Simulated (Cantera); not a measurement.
# Silicon oxide and oxynitride deposition: SiH₄ + O₃ + N₂ + N₂O

A closed system holds: 1 mol SiH₄, 0.12 mol O₃, 44 mol N₂, 42 mol N₂O.

Method: chemical equilibrium by Gibbs-energy minimisation in Cantera with the NASA 1993 tables (ideal gas, pure condensed phases). Candidate condensed phases: H₂O, Si, SiO₂, Si₂N₂O, Si₃N₄; 35 gas species. The tables hold silica as quartz up to 1696 K and as liquid above; real silica turns to tridymite and cristobalite and melts near 1996 K. The numbers say what is thermodynamically allowed, not how fast it happens.

Stable condensed phases:

```
T in °C \ P in Pa
              5     21     85    350   1400   5900  24000 100000
   1900       A      A      A      A      B      B      B      B
   1700       A      A      B      B      B      B      B      B
   1500       B      B      B      B      B      B      B      B
   1300       B      B      B      B      B      B      B      B
   1100       B      B      B      B      B      B      B      B
    900       B      B      B      B      B      B      B      B
    700       B      B      B      B      B      B      B      B
    500       B      B      B      B      B      B      B      B
    300       B      B      B      B      B      B      B      B
```

A: gas only; B: SiO₂.
